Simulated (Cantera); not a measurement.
Mixture: C2H4 : O2 : N2 = 1 : 5.66 : 21.3 (molar parts), equivalence ratio 0.53, at 94000 Pa, adiabatic and at constant pressure. Ignition delay is the time to a rise of 400 K.

Cantera simulation using GRI-Mech 3.0 (53 species, 325 reactions); the numbers are that mechanism's predictions, not measurements. GRI-Mech 3.0 was tuned for natural gas; its chemistry of ethylene as a main component is partial and can be far from experiment.

Problem. What does this change do: 0.049 parts H2 added?

Solution. 
| quantity | before | after |
|---|---|---|
| delay at 1175 K | 0.556 ms | 0.367 ms |
| delay at 1250 K | 0.194 ms | 0.150 ms |
| delay at 1325 K | 0.107 ms | 88.2 µs |
| delay at 1400 K | 69.0 µs | 60.0 µs |
| delay at 1475 K | 48.6 µs | 43.9 µs |
| delay at 1550 K | 36.1 µs | 33.6 µs |
| apparent activation energy between 1400 and 1550 K | 78 kJ/mol | 70 kJ/mol |

Problem. What does this change do: constant volume in place of constant pressure?

Solution. 
```json
[
 {"quantity": "delay at 1175 K", "before": "0.556 ms", "after": "0.535 ms"},
 {"quantity": "delay at 1250 K", "before": "0.194 ms", "after": "0.184 ms"},
 {"quantity": "delay at 1325 K", "before": "0.107 ms", "after": "0.100 ms"},
 {"quantity": "delay at 1400 K", "before": "69.0 µs", "after": "64.4 µs"},
 {"quantity": "delay at 1475 K", "before": "48.6 µs", "after": "45.2 µs"},
 {"quantity": "delay at 1550 K", "before": "36.1 µs", "after": "33.5 µs"},
 {"quantity": "apparent activation energy between 1400 and 1550 K", "before": "78 kJ/mol", "after": "79 kJ/mol"}
]
```
